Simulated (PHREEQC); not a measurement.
Synthetic water in mmol/kgw, 25 °C, pH 7.69:

```tsv
constituent	mmol/kgw
Na	100
K	21.4
Ca	1.73
Mg	4.9
Cl	101
S(6)	15.4
Alkalinity (meq/kgw)	0.0341
Ba	0.02
B	0.0434
Si	0.393
```

Valence states are taken as typed.

Computed with PHREEQC (Pitzer model, pitzer.dat).

Problem. Give the saturation index SI = log(IAP/K) of Sylvite (KCl), Nahcolite (NaHCO3), Magnesite (MgCO3), before anything precipitates. Which could form?

Solution. Sylvite -3.83; Nahcolite -5.39; Magnesite -2.32. All of them are undersaturated. (pH 7.69.)

A positive SI says that a solid can form, not how fast.
